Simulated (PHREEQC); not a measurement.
Part of a PHREEQC output (ion-association model, wateq4f.dat) (species under 1e-09 mol/kgw left out):

```
Initial solution 1.

-----------------------------Solution composition------------------------------

	Elements           Molality       Moles

	Cl                6.800e-03   6.800e-03
	Cs                2.000e-02   2.000e-02
	F                 8.300e-02   8.300e-02

----------------------------Description of solution----------------------------

                                       pH  =   2.543      Charge balance
                                       pe  =   4.000
                        Activity of water  =   0.998
                 Ionic strength (mol/kgw)  =   2.324e-02
                       Mass of water (kg)  =   1.000e+00
                 Total alkalinity (eq/kg)  =  -6.980e-02
                       Temperature (°C)  =  25.00
                  Electrical balance (eq)  =   5.622e-13
 Percent error, 100*(Cat-|An|)/(Cat+|An|)  =   0.00
                               Iterations  =   8
                                  Total H  = 1.110822e+02
                                  Total O  = 5.550622e+01

----------------------------Distribution of species----------------------------

                                               Log       Log       Log    mole V
   Species          Molality    Activity  Molality  Activity     Gamma  cm³/mol

   H+              3.242e-03   2.865e-03    -2.489    -2.543    -0.054      0.00
   H2O             5.551e+01   9.982e-01     1.744    -0.001     0.000     18.07
Cl            6.800e-03
   Cl-             6.800e-03   5.844e-03    -2.167    -2.233    -0.066     (0)
Cs            2.000e-02
   Cs+             2.000e-02   1.726e-02    -1.699    -1.763    -0.064     (0)
F             8.300e-02
   HF              5.051e-02   5.078e-02    -1.297    -1.294     0.002     (0)
   F-              1.376e-02   1.182e-02    -1.861    -1.928    -0.066     (0)
   H2F2            6.684e-03   6.720e-03    -2.175    -2.173     0.002     (0)
   HF2-            2.681e-03   2.302e-03    -2.572    -2.638    -0.066     (0)

------------------------------Saturation indices-------------------------------

  Phase               SI** log IAP   log K(298 K,   1 atm)

  H2(g)           -13.09    -16.24   -3.15  H2
  H2O(g)           -1.51     -0.00    1.51  H2O
  O2(g)           -57.02    -59.91   -2.89  O2

**For a gas, SI = log10(fugacity). Fugacity = pressure * phi / 1 atm.
  For ideal gases, phi = 1.
```

Task: What share of the F does its main species hold, and what mean charge does dissolved F carry?

Result: HF holds 61 % of the F; over all its species the charge per F is -0.20.

This is a speciation only: nothing precipitates in the calculation. wateq4f.dat counts part of the HF as a dimer, H2F2, which phreeqc.dat doesn't know; its constant is uncertain. Rows of some solids may be left out of the saturation table. The pe isn't typed and stays at its default of 4, so the indices of metals, sulfur and redox gases mean little.
